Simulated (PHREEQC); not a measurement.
A made-up water analysis in mg/kgw, 25 °C, pH 3.94, pe 8.2:

| constituent | mg/kgw |
|---|---|
| Na | 208 |
| K | 154 |
| Ca | 37.4 |
| Mg | 12.8 |
| Cl | 94.4 |
| S(6) as SO4 | 631 |
| Fe(3) | 1.7 |
| Cu(2) | 0.855 |

Na is adjusted to close the charge balance.
Valence states are taken as typed.

Equilibrium calculation in PHREEQC: ion-association model, phreeqc.dat.

Give the saturation index SI = log(IAP/K) of Goethite (FeOOH), Jarosite-K (KFe3(SO4)2(OH)6), Fe(OH)3(a) (Fe(OH)3), Gypsum (CaSO4:2H2O), Hematite (Fe2O3), before anything precipitates. Which could form?

Goethite +5.78; Jarosite-K +4.31; Fe(OH)3(a) -0.11; Gypsum -1.29; Hematite +13.57. Supersaturated: Goethite, Jarosite-K, Hematite. (pH 3.94.)

A positive SI says that a solid can form, not how fast.
